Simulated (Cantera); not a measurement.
Charge: 1 mol CHF3, 0.23 mol HCl, 14 mol H2, 0.21 mol CH4, held at 10.0 Torr.

These are equilibrium values from Cantera (NASA tables, ideal gas, pure condensed phases), not measurements of a reactor. Candidate condensed phases: C, C6H6, C7H8, C8H18; 135 gas species. Ions and electrons are included (thermal ionisation). Equilibrium is a limit: real reactors are often held back by kinetics, nucleation or transport. All values below are at 4250 K.

Base state: H 0.869, F 0.0821, C 0.0349, Cl 0.00669, HF 0.00534, H2 0.00175, C2 0.000146, CF 0.000120 (mole fractions); condensed: gas only.

Question: What changes in the equilibrium state with this change: pressure from 10.0 Torr to 0.615 Torr?

Answer: 
```json
[
 {"species": "H", "before": "0.869", "after": "0.871"},
 {"species": "F", "before": "0.0821", "after": "0.0866"},
 {"species": "C", "before": "0.0349", "after": "0.0350"},
 {"species": "HF", "before": "0.00534", "after": "0.000348"},
 {"species": "HCl", "before": "2.08e-5", "after": "1.28e-6"},
 {"species": "H2", "before": "0.00175", "after": "0.000108"}
]
```
